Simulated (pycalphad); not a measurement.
An equivalent pycalphad script:

```python
from pycalphad import Database, equilibrium, calculate, variables as v
import numpy as np
db = Database('COST507.tdb')
comps = ['AL', 'SI', 'C', 'VA']
phases = ['AL4C3', 'AL4SIC4', 'AL8SIC7', 'CSI', 'DIAMOND_A4', 'FCC_A1', 'GRAPHITE', 'LIQUID']
eq = equilibrium(db, comps, phases, {v.X('SI'): 0.0243, v.X('C'): 0.007, v.T: np.arange(1850, 499, -50), v.P: 101325, v.N: 1}, output=['HM', 'SM'])
```

All values are pycalphad results on the COST 507 light-alloy database (1999) (1 atm), not direct measurements. The data set is of 1999 and partly superseded. Phase fractions are per mole of atoms.

Results at three of the temperatures:

```
T = 1750.00 K, P = 101325 Pa, N = 1 mol of atoms
G = -106147 J/mol, H = 54954 J/mol, S = 92.06 J/(mol K)  (SER reference)
chemical potentials (J/mol): Al -105574, Si -139937, C -68061
phase             fraction      x(Al)      x(Si)       x(C)
LIQUID              0.9884     0.9734     0.0246     0.0021
AL4C3               0.0116     0.5703     0.0012     0.4286
```

```
T = 1600.00 K, P = 101325 Pa, N = 1 mol of atoms
G = -92569 J/mol, H = 49808 J/mol, S = 88.99 J/(mol K)  (SER reference)
chemical potentials (J/mol): Al -92019, Si -121628, C -67857
phase             fraction      x(Al)      x(Si)       x(C)
LIQUID              0.9846     0.9749     0.0247   0.000411
AL4C3               0.0154     0.5703     0.0011     0.4286
```

```
T = 750.00 K, P = 101325 Pa, N = 1 mol of atoms
G = -27637 J/mol, H = 11965 J/mol, S = 52.80 J/(mol K)  (SER reference)
chemical potentials (J/mol): Al -27511, Si -19438, C -73590
phase             fraction      x(Al)      x(Si)       x(C)
FCC_A1              0.9676     0.9939     0.0061   1.19e-13
DIAMOND_A4          0.0167   1.06e-07     1.0000   3.48e-12
AL4SIC4             0.0158     0.4444     0.1111     0.4444
```

Changes of the phase set, refined by bisection:

| T (°C) | phases above | phases below |
|---|---|---|
| 825.9 | AL4C3 + LIQUID | AL4C3 + AL8SIC7 + LIQUID |
| 816.9 | AL4C3 + AL8SIC7 + LIQUID | AL8SIC7 + LIQUID |
| 645.6 | AL8SIC7 + LIQUID | AL8SIC7 + FCC_A1 + LIQUID |
| 604.5 | AL8SIC7 + FCC_A1 + LIQUID | AL4SIC4 + FCC_A1 + LIQUID |
| 577.0 | AL4SIC4 + FCC_A1 + LIQUID | AL4SIC4 + DIAMOND_A4 + FCC_A1 |
| 425 ± 1 | AL4SIC4 + DIAMOND_A4 + FCC_A1 | AL8SIC7 + DIAMOND_A4 + FCC_A1 |

Database names, with the compositions (at.%) that they take in these runs: AL4C3: Al 57 C 43; AL8SIC7: Al 50 C 44 Si 6; AL4SIC4: Al 44 C 44 Si 11. FCC_A1 is fcc; DIAMOND_A4 is diamond (Si).
